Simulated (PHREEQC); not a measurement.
Part of a PHREEQC output (ion-association model, phreeqc.dat) (species under 1e-09 mol/kgw left out):

```
Initial solution 1.

-----------------------------Solution composition------------------------------

	Elements           Molality       Moles

	B                 5.000e-04   5.000e-04
	F                 7.960e-01   7.960e-01
	Si                1.300e-01   1.300e-01

----------------------------Description of solution----------------------------

                                       pH  =   0.695      Charge balance
                                       pe  =   4.000
    Specific Conductance (µS/cm,  15°C)  = 52546
                        Density (g/cm³)  =   1.01221
                               Volume (L)  =   1.00677
                        Activity of water  =   0.993
                 Ionic strength (mol/kgw)  =   3.904e-01
                       Mass of water (kg)  =   1.000e+00
                 Total alkalinity (eq/kg)  =  -7.960e-01
                       Temperature (°C)  =  15.00
                  Electrical balance (eq)  =  -6.096e-12
 Percent error, 100*(Cat-|An|)/(Cat+|An|)  =  -0.00
                               Iterations  =  12
                                  Total H  = 1.112876e+02
                                  Total O  = 5.550656e+01

----------------------------Distribution of species----------------------------

                                               Log       Log       Log    mole V
   Species          Molality    Activity  Molality  Activity     Gamma  cm³/mol

   H+              2.604e-01   2.020e-01    -0.584    -0.695    -0.110      0.00
   H2O             5.551e+01   9.931e-01     1.744    -0.003     0.000     18.03
B             5.000e-04
   BF4-            4.781e-04   3.511e-04    -3.320    -3.455    -0.134     (0)
   H3BO3           1.213e-05   1.327e-05    -4.916    -4.877     0.039     38.36
   BF3OH-          9.177e-06   6.738e-06    -5.037    -5.171    -0.134     (0)
   BF2(OH)2-       5.490e-07   4.031e-07    -6.260    -6.395    -0.134     (0)
F             7.960e-01
   SiF6-2          1.299e-01   3.114e-02    -0.886    -1.507    -0.620     43.81
   HF              1.440e-02   1.576e-02    -1.842    -1.803     0.039     11.97
   BF4-            4.781e-04   3.511e-04    -3.320    -3.455    -0.134     (0)
   F-              9.451e-05   6.204e-05    -4.025    -4.207    -0.183     -1.00
   BF3OH-          9.177e-06   6.738e-06    -5.037    -5.171    -0.134     (0)
   HF2-            4.667e-06   3.427e-06    -5.331    -5.465    -0.134     22.00
   BF2(OH)2-       5.490e-07   4.031e-07    -6.260    -6.395    -0.134     (0)
Si            1.300e-01
   SiF6-2          1.299e-01   3.114e-02    -0.886    -1.507    -0.620     43.81
   H4SiO4          7.440e-05   8.140e-05    -4.128    -4.089     0.039     53.05

------------------------------Saturation indices-------------------------------

  Phase               SI** log IAP   log K(288 K,   1 atm)

  Chalcedony       -0.41     -4.08   -3.67  SiO2
  H2(g)            -9.42    -12.49   -3.07  H2
  H2O(g)           -1.77     -0.00    1.77  H2O
  O2(g)           -67.92    -70.74   -2.81  O2
  Quartz            0.05     -4.08   -4.13  SiO2
  SiO2(a)          -1.29     -4.08   -2.80  SiO2

**For a gas, SI = log10(fugacity). Fugacity = pressure * phi / 1 atm.
  For ideal gases, phi = 1.
```

### Question
What share of the F does its main species hold, and what mean charge does dissolved F carry?

### Answer
SiF6-2 holds 98 % of the F; over all its species the charge per F is -0.33.

Precipitation was switched off in this run. SiF6-2 is the database's only silicon fluoride. Real BF4- forms and hydrolyses slowly; the run takes it at equilibrium. Rows of some solids may be left out of the saturation table. The pe isn't typed and stays at its default of 4, so the indices of metals, sulfur and redox gases mean little. The printed conductance leaves out ions that have no diffusion coefficient in the database. Solids whose constants lack an enthalpy keep their 25 °C log K in the table.
